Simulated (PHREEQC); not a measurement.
PHREEQC input (ion-association model, phreeqc.dat):

```
SOLUTION 1
  temp 70
  pressure 50
  units mol/kgw
  pH 7 charge
  F 0.146
  K 0.036
  Cl 5.1e-05
END
```

Output (species under 1e-10 mol/kgw left out):

```
Initial solution 1.

-----------------------------Solution composition------------------------------

	Elements           Molality       Moles

	Cl                5.100e-05   5.100e-05
	F                 1.460e-01   1.460e-01
	K                 3.600e-02   3.600e-02

----------------------------Description of solution----------------------------

                                       pH  =   2.886      Charge balance
                                       pe  =   4.000
    Specific Conductance (µS/cm,  70°C)  = 8907
                        Density (g/cm³)  =   0.98230
                               Volume (L)  =   1.02239
                        Activity of water  =   0.997
                 Ionic strength (mol/kgw)  =   3.752e-02
                       Mass of water (kg)  =   1.000e+00
                 Total alkalinity (eq/kg)  =  -1.101e-01
                       Temperature (°C)  =  70.00
                           Pressure (atm)  = 50.00
                  Electrical balance (eq)  =   6.036e-11
 Percent error, 100*(Cat-|An|)/(Cat+|An|)  =   0.00
                               Iterations  =   8
                                  Total H  = 1.111225e+02
                                  Total O  = 5.550622e+01

----------------------------Distribution of species----------------------------

                                               Log       Log       Log    mole V
   Species          Molality    Activity  Molality  Activity     Gamma  cm³/mol

   H+              1.521e-03   1.300e-03    -2.818    -2.886    -0.068      0.00
   OH-             1.577e-10   1.288e-10    -9.802    -9.890    -0.088     -4.13
   H2O             5.551e+01   9.971e-01     1.744    -0.001     0.000     18.38
Cl            5.100e-05
   Cl-             5.100e-05   4.179e-05    -4.292    -4.379    -0.087     18.01
F             1.460e-01
   HF              9.747e-02   9.832e-02    -1.011    -1.007     0.004     13.79
   F-              2.641e-02   2.158e-02    -1.578    -1.666    -0.088     -1.82
   HF2-            1.106e-02   9.111e-03    -1.956    -2.040    -0.084     22.71
K             3.600e-02
   K+              3.600e-02   2.945e-02    -1.444    -1.531    -0.087     10.15

------------------------------Saturation indices-------------------------------

  Phase               SI** log IAP   log K(343 K,  50 atm)

  H2(g)           -13.95    -17.11   -3.16  H2
  H2O(g)           -0.50     -0.00    0.50  H2O
  O2(g)           -42.47    -45.58   -3.11  O2
  Sylvite          -7.01     -5.91    1.10  KCl

**For a gas, SI = log10(fugacity). Fugacity = pressure * phi / 1 atm.
  For ideal gases, phi = 1.
```

This is a speciation only: nothing precipitates in the calculation. Species that the database lacks are ignored. Under pressure, the constants of complexes without a molar volume in the database are unreliable. Constants without temperature data keep their 25 °C values here. Rows of some solids may be left out of the saturation table. The pe isn't typed and stays at its default of 4, so the indices of metals, sulfur and redox gases mean little. The printed conductance leaves out ions that have no diffusion coefficient in the database. Solids whose constants lack an enthalpy keep their 25 °C log K in the table. Solids without a molar volume get a wrong pressure term in the table.
